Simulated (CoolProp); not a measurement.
A single-stage vapour-compression cycle with the fluid: evaporating at 263.15 K (dew point), condensing at 313.15 K (bubble point), superheat 8 K, subcooling 8 K, compressor efficiency 0.8, no pressure losses. The same conditions are run with several fluids, on thermodynamics alone (safety and materials aside).

Computed with CoolProp (reference Helmholtz-energy equation of state of each fluid (carbonyl sulfide: Lemmon 2006; cis-2-butene: Lemmon 2005; R152A: Outcalt 1996; 1-butene: Lemmon 2005; chloromethane (R40): Thol 2014; c-C4F8 (RC318): Platzer 1990)). The equations of Platzer and Polt are older, rougher fits.

Problem. Rank carbonyl sulfide, cis-2-butene, R152A, 1-butene, chloromethane (R40), c-C4F8 (RC318) by cooling COP, highest first.

Solution. cis-2-butene (3.72), 1-butene (3.67), R152A (3.60), chloromethane (R40) (3.58), carbonyl sulfide (3.49), c-C4F8 (RC318) (3.32)

| fluid | pressure ratio | discharge temperature (K) | refrigerating effect (kJ/kg) | volumetric capacity (kJ/m³) |
|---|---|---|---|---|
| carbonyl sulfide | 3.83 | 375.7 | 230 | 3160 |
| cis-2-butene | 5.81 | 339.9 | 346 | 514 |
| R152A | 5.01 | 348.7 | 252 | 1420 |
| 1-butene | 5.23 | 333.4 | 313 | 706 |
| chloromethane (R40) | 4.87 | 392.5 | 353 | 1490 |
| c-C4F8 (RC318) | 5.75 | 313.2 | 78.7 | 619 |

The compression ends wet for: c-C4F8 (RC318).
